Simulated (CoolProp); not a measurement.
A simple Rankine cycle with R1234ze(E): condensing at 299.15 K, boiler at 1.68 MPa, turbine inlet 385.1 K, turbine efficiency 0.75, pump efficiency 0.7, no recuperator. Each further row changes one setting.

Computed with CoolProp (reference Helmholtz-energy equation of state, Thol 2016).

| case | thermal efficiency (%) | net work (kJ/kg) | heat in (kJ/kg) | turbine exit temperature (K) | volume ratio over the turbine |
|---|---|---|---|---|---|
| as stated | 8.1 | 19.3 | 237 | 351.8 | 3.38 |
| turbine inlet 405.1 K | 8.1 | 21.1 | 260 | 372.8 | 3.32 |
| condensing temperature 291.15 K | 9.5 | 23.5 | 248 | 346.0 | 4.32 |
| boiler pressure 1.18 MPa | 6.0 | 14.5 | 244 | 363.2 | 2.31 |
| turbine efficiency 0.65 | 7.0 | 16.5 | 237 | 354.5 | 3.42 |
